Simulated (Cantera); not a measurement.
Cantera run:

```python
import numpy as np
import cantera as ct

gas_names = """
    CL CLO CL2 N NO NO2 NO3 N2 N2O O O2 O3 Si SiCL SiCL2 SiCL3 SiCL4 SiN SiO SiO2 Si2 Si2N Si3
""".split()
cond_names = """
    Si(cr) Si(L) SiO2(Lqz) SiO2(hqz) SiO2(L) Si2N2O(s) Si3N4(a)
""".split()


# ... load() reads the species with a 1 bar reference pressure and builds the phases ...
atoms = {
    'SiCl4': {'Si': 1, 'CL': 4},
    'N2O': {'N': 2, 'O': 1},
}
top_T = {'Si2N2O(s)': 2100, 'Si3N4(a)': 2400}  # K; cautious upper limits of use, not melting points


# ... equilibrate(T, P, feed) seeds the gas with the atoms and calls Mixture.equilibrate('TP', solver="vcs", rtol=1e-11, max_steps=5000) ...
results = []
feed = {'SiCl4': 1, 'N2O': 2.4}  # mol
for P in [5, 15, 45, 140, 410, 1200, 3700, 11000, 33000, 100000]:
    for T in [1198, 1298, 1398, 1498, 1598, 1698, 1798, 1898, 1998, 2098]:
        mix = equilibrate(T, P, feed)
        results.append((T, P, feed, dict(zip(mix.species_names, mix.species_moles))))

for T, P, feed, n in results:
    print(f"{T:7g} {P:10.4g}  " + (" + ".join(c for c in cond_names if n.get(c, 0) > 1e-12) or "gas only"))
```

Output:

```
   1198          5  SiO2(hqz)
   1298          5  SiO2(hqz)
   1398          5  SiO2(hqz)
   1498          5  SiO2(hqz)
   1598          5  SiO2(hqz)
   1698          5  SiO2(L)
   1798          5  SiO2(L)
   1898          5  SiO2(L)
   1998          5  gas only
   2098          5  gas only
   1198         15  SiO2(hqz)
   1298         15  SiO2(hqz)
   1398         15  SiO2(hqz)
   1498         15  SiO2(hqz)
   1598         15  SiO2(hqz)
   1698         15  SiO2(L)
   1798         15  SiO2(L)
   1898         15  SiO2(L)
   1998         15  SiO2(L)
   2098         15  gas only
   1198         45  SiO2(hqz)
   1298         45  SiO2(hqz)
   1398         45  SiO2(hqz)
   1498         45  SiO2(hqz)
   1598         45  SiO2(hqz)
   1698         45  SiO2(L)
   1798         45  SiO2(L)
   1898         45  SiO2(L)
   1998         45  SiO2(L)
   2098         45  SiO2(L)
   1198        140  SiO2(hqz)
   1298        140  SiO2(hqz)
   1398        140  SiO2(hqz)
   1498        140  SiO2(hqz)
   1598        140  SiO2(hqz)
   1698        140  SiO2(L)
   1798        140  SiO2(L)
   1898        140  SiO2(L)
   1998        140  SiO2(L)
   2098        140  SiO2(L)
   1198        410  SiO2(hqz)
   1298        410  SiO2(hqz)
   1398        410  SiO2(hqz)
   1498        410  SiO2(hqz)
   1598        410  SiO2(hqz)
   1698        410  SiO2(L)
   1798        410  SiO2(L)
   1898        410  SiO2(L)
   1998        410  SiO2(L)
   2098        410  SiO2(L)
   1198       1200  SiO2(hqz)
   1298       1200  SiO2(hqz)
   1398       1200  SiO2(hqz)
   1498       1200  SiO2(hqz)
   1598       1200  SiO2(hqz)
   1698       1200  SiO2(L)
   1798       1200  SiO2(L)
   1898       1200  SiO2(L)
   1998       1200  SiO2(L)
   2098       1200  SiO2(L)
   1198       3700  SiO2(hqz)
   1298       3700  SiO2(hqz)
   1398       3700  SiO2(hqz)
   1498       3700  SiO2(hqz)
   1598       3700  SiO2(hqz)
   1698       3700  SiO2(L)
   1798       3700  SiO2(L)
   1898       3700  SiO2(L)
   1998       3700  SiO2(L)
   2098       3700  SiO2(L)
   1198    1.1e+04  SiO2(hqz)
   1298    1.1e+04  SiO2(hqz)
   1398    1.1e+04  SiO2(hqz)
   1498    1.1e+04  SiO2(hqz)
   1598    1.1e+04  SiO2(hqz)
   1698    1.1e+04  SiO2(L)
   1798    1.1e+04  SiO2(L)
   1898    1.1e+04  SiO2(L)
   1998    1.1e+04  SiO2(L)
   2098    1.1e+04  SiO2(L)
   1198    3.3e+04  SiO2(hqz)
   1298    3.3e+04  SiO2(hqz)
   1398    3.3e+04  SiO2(hqz)
   1498    3.3e+04  SiO2(hqz)
   1598    3.3e+04  SiO2(hqz)
   1698    3.3e+04  SiO2(L)
   1798    3.3e+04  SiO2(L)
   1898    3.3e+04  SiO2(L)
   1998    3.3e+04  SiO2(L)
   2098    3.3e+04  SiO2(L)
   1198      1e+05  SiO2(hqz)
   1298      1e+05  SiO2(hqz)
   1398      1e+05  SiO2(hqz)
   1498      1e+05  SiO2(hqz)
   1598      1e+05  SiO2(hqz)
   1698      1e+05  SiO2(L)
   1798      1e+05  SiO2(L)
   1898      1e+05  SiO2(L)
   1998      1e+05  SiO2(L)
   2098      1e+05  SiO2(L)
```

Cantera equilibrium calculation (NASA polynomials, part measured and part estimated; ideal gas, pure solids and liquids). The tables' values for SiCl3 are old estimates. The tables hold silica as quartz up to 1696 K and as liquid above; real silica turns to tridymite and cristobalite and melts near 1996 K.
